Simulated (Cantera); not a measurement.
A freely propagating, adiabatic, planar premixed flame of 6.65 % C₂H₆, 15.5 % O₂, 77.8 % N₂, unburnt at 423 K and 10.0 bar; mixture-averaged transport, grid criteria slope 0.08 and curve 0.16, no radiation.

Model: GRI-Mech 3.0 (53 species, 325 reactions), integrated in Cantera. Burning velocities carry a grid error of a few per cent, more on coarse grids.

x: mole fraction of selected species; z is measured from the peak of heat release.

| z (mm) | T (K) | u (m/s) | x C₂H₆ | x O₂ | x NO | x CH₃ | x C₂H₂ | x O |
|---|---|---|---|---|---|---|---|---|
| -0.522 | 424 | 0.0985 | 0.0663 | 0.154 | <1e-8 | <1e-8 | 2.98e-7 | <1e-8 |
| -0.348 | 432 | 0.101 | 0.0659 | 0.153 | <1e-8 | <1e-8 | 4.53e-6 | <1e-8 |
| -0.261 | 456 | 0.107 | 0.0652 | 0.150 | <1e-8 | <1e-8 | 2.30e-5 | <1e-8 |
| -0.174 | 569 | 0.136 | 0.0614 | 0.139 | <1e-8 | <1e-8 | 0.000152 | <1e-8 |
| -0.0869 | (withheld) | 0.229 | (withheld) | (withheld) | <1e-8 | (withheld) | (withheld) | <1e-8 |
| -0.0435 | 1246 | 0.311 | 0.0211 | 0.0636 | 6.05e-8 | 2.90e-5 | 0.00156 | 4.46e-7 |
| 0 | 1558 | 0.395 | 0.00237 | 0.0268 | 1.71e-7 | 0.000371 | 0.00294 | 1.01e-5 |
| 0.0435 | 1708 | 0.435 | 0.000157 | 0.0106 | 2.63e-7 | 0.000335 | 0.00403 | 6.44e-6 |
| 0.0869 | 1764 | 0.450 | 5.03e-5 | 0.00524 | 3.13e-7 | 0.000246 | 0.00408 | 2.50e-6 |
| 0.174 | 1801 | 0.459 | (withheld) | (withheld) | 3.40e-7 | (withheld) | 0.00384 | (withheld) |
| 0.348 | 1818 | 0.463 | 5.24e-6 | 0.000543 | 3.34e-7 | 7.67e-5 | 0.00363 | 9.28e-8 |
| 0.695 | 1824 | 0.465 | 2.38e-6 | 8.74e-5 | 3.11e-7 | 5.13e-5 | 0.00351 | 1.28e-8 |
| 1.39 | 1824 | 0.465 | 1.57e-6 | 6.80e-6 | 2.75e-7 | 4.14e-5 | 0.00335 | <1e-8 |

Task: Fill in the missing entries.

Result: 
- -0.0869, T (K): 935
- -0.0869, x C₂H₆: 0.0430
- -0.0869, x O₂: 0.0999
- -0.0869, x CH₃: 5.34e-8
- -0.0869, x C₂H₂: 0.000801
- 0.174, x C₂H₆: 1.71e-5
- 0.174, x O₂: 0.00195
- 0.174, x CH₃: 0.000143
- 0.174, x O: 5.75e-7
